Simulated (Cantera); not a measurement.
Cantera run, input and output.

```python
import numpy as np
import cantera as ct

gas = ct.Solution("gri30.yaml")
gas.TPX = 1000, 1000000, {'C2H6': 0.0056, 'O2': 0.003, 'N2': 1}
reactor = ct.IdealGasConstPressureReactor(gas, energy="off", clone=False)
net = ct.ReactorNet([reactor])
net.rtol, net.atol = 1e-08, 1e-18
show = ['C2H6', 'O2', 'CH2O', 'N2O', 'H2O2', 'O']
times = np.geomspace(0.0009, 200, 9)

steps = ct.SolutionArray(gas, extra=["t"])
rows = []
print(f"{'t/s':>10s}{'T/K':>9s}{'P/Pa':>11s}" + "".join(f"{s:>11s}" for s in show))
for t in times:
    while net.time < t:
        t_next = net.step()
        steps.append(gas.state, t=t_next)
    rows.append([np.interp(t, steps.t, y) for y in (steps.T, steps.P, *steps(*show).X.T)])
    print(f"{t:10.3e}{rows[-1][0]:9.1f}{rows[-1][1]:11.4g}" + "".join(f"{x:11.3e}" for x in rows[-1][2:]))
rate = np.gradient(steps.T, steps.t)
print("integrator steps:", len(steps.t))
if steps.T.max() > steps.T[0] + 200:
    print(f"time of steepest temperature rise: {steps.t[rate.argmax()]:.4e} s")
gas.TPX = 1000, 1000000, {'C2H6': 0.0056, 'O2': 0.003, 'N2': 1}
gas.equilibrate("TP")
print(f"equilibrium (TP): T = {gas.T:.1f} K  " + "  ".join(f"{s} {gas[s].X[0]:.3e}" for s in show))
```

It prints:

```
       t/s      T/K       P/Pa       C2H6         O2       CH2O        N2O       H2O2          O
 9.000e-04   1000.0      1e+06  5.552e-03  2.974e-03  1.260e-10  7.607e-15  2.298e-12  5.472e-14
 4.194e-03   1000.0      1e+06  5.552e-03  2.974e-03  2.259e-09  2.595e-13  3.402e-10  7.450e-14
 1.954e-02   1000.0      1e+06  5.552e-03  2.974e-03  3.766e-08  5.981e-12  1.205e-08  1.916e-13
 9.105e-02   1000.0      1e+06  5.535e-03  2.968e-03  4.441e-07  1.160e-10  2.178e-07  1.449e-12
 4.243e-01   1000.0      1e+06  1.132e-03  1.087e-04  1.165e-04  4.162e-09  4.506e-07  2.615e-10
 1.977e+00   1000.0      1e+06  6.818e-04  3.512e-07  5.599e-06  4.172e-09  3.188e-11  7.130e-14
 9.212e+00   1000.0      1e+06  4.047e-04  2.524e-11  6.046e-08  3.549e-09  1.306e-15  2.787e-17
 4.292e+01   1000.0      1e+06  2.872e-04  8.670e-18  1.450e-10  1.713e-09  4.382e-19  1.146e-17
 2.000e+02   1000.0      1e+06  2.543e-04  3.257e-19  8.259e-11  6.031e-11  3.910e-19  4.524e-19
integrator steps: 2761
equilibrium (TP): T = 1000.0 K  C2H6 6.909e-07  O2 2.452e-29  CH2O 2.073e-10  N2O 1.101e-22  H2O2 5.039e-29  O 2.478e-25
```

Detailed kinetics in Cantera: GRI-Mech 3.0 (53 species, 325 reactions). GRI-Mech 3.0 stops at C3 and has no aromatics, soot or wall deposition, so with more carbon than oxygen in the feed, carbon stays in small species such as C2H2 where larger ones or solid carbon would form.
